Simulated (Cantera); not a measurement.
A Cantera script and its output.

```python
import numpy as np
import cantera as ct

gas = ct.Solution("gri30.yaml")
gas.TPX = 375, 77000, {'C2H4': 1, 'O2': 3.19, 'N2': 12, 'H2': 0.04}
flame = ct.FreeFlame(gas, width=0.048)
flame.set_refine_criteria(ratio=3, slope=0.08, curve=0.16)
flame.transport_model = "mixture-averaged"
flame.solve(loglevel=0, auto=True)
z, T = flame.grid, flame.T
thick = (T[-1] - T[0]) / np.gradient(T, z).max()
show = ['C2H4', 'O2', 'H', 'CO', 'HCN', 'C2H6']
print(f"laminar burning velocity  {flame.velocity[0] * 100:.3f} cm/s")
print(f"burnt temperature         {T[-1]:.1f} K")
print(f"thermal thickness         {thick * 1e3:.4f} mm")
print(f"grid points               {len(z)}")
z0 = z[flame.heat_release_rate.argmax()]
print(f"{'z/mm':>9s}{'T/K':>9s}{'u/(m/s)':>9s}" + "".join(f"{s:>11s}" for s in show))
rows = []
for k in (-3, -2, -1.5, -1, -0.5, -0.25, 0, 0.25, 0.5, 1, 2, 4, 8):
    zz = z0 + k * thick
    rows.append([k * thick, np.interp(zz, z, T), np.interp(zz, z, flame.velocity),
                 *(np.interp(zz, z, flame.X[gas.species_index(s)]) for s in show)])
    print(f"{rows[-1][0] * 1e3:9.3f}{rows[-1][1]:9.1f}{rows[-1][2]:9.3f}" + "".join(f"{x:11.3e}" for x in rows[-1][3:]))
```

It prints:

```
laminar burning velocity  120.591 cm/s
burnt temperature         2370.4 K
thermal thickness         0.3213 mm
grid points               165
     z/mm      T/K  u/(m/s)       C2H4         O2          H         CO        HCN       C2H6
   -0.964    375.0    1.206  6.161e-02  1.965e-01  1.773e-14  1.478e-07  1.701e-13  1.929e-10
   -0.643    375.2    1.207  6.158e-02  1.964e-01  2.553e-12  5.120e-06  9.010e-12  1.189e-08
   -0.482    376.1    1.211  6.152e-02  1.962e-01  3.717e-11  3.318e-05  7.789e-11  1.099e-07
   -0.321    389.0    1.256  6.121e-02  1.950e-01  2.193e-09  4.801e-04  1.868e-09  2.964e-06
   -0.161    664.2    2.175  5.284e-02  1.748e-01  3.511e-05  1.240e-02  1.045e-07  1.978e-04
   -0.080   1125.5    3.750  3.246e-02  1.357e-01  9.264e-04  3.839e-02  4.745e-07  3.163e-04
    0.000   1553.7    5.260  9.714e-03  9.119e-02  3.720e-03  6.741e-02  1.355e-06  5.596e-05
    0.080   1773.5    6.040  1.022e-03  6.192e-02  7.135e-03  7.732e-02  1.991e-06  1.353e-06
    0.161   1840.4    6.260  4.382e-05  4.816e-02  9.685e-03  7.090e-02  1.281e-06  7.388e-09
    0.321   1890.9    6.392  4.946e-08  3.860e-02  1.185e-02  5.585e-02  2.327e-07  4.305e-13
    0.643   1955.0    6.560  8.252e-13  3.331e-02  1.171e-02  4.354e-02  7.626e-09  2.842e-18
    1.285   2033.8    6.784  1.481e-18  3.027e-02  9.173e-03  3.810e-02  3.701e-11  3.171e-24
    2.571   2124.5    7.042  1.908e-25  2.746e-02  6.026e-03  3.405e-02  3.375e-12  1.382e-29
```

Model: GRI-Mech 3.0 (53 species, 325 reactions), integrated in Cantera. GRI-Mech 3.0 was tuned for natural gas; its chemistry of ethylene as a main component is partial and can be far from experiment. Burning velocities carry a grid error of a few per cent, more on coarse grids.
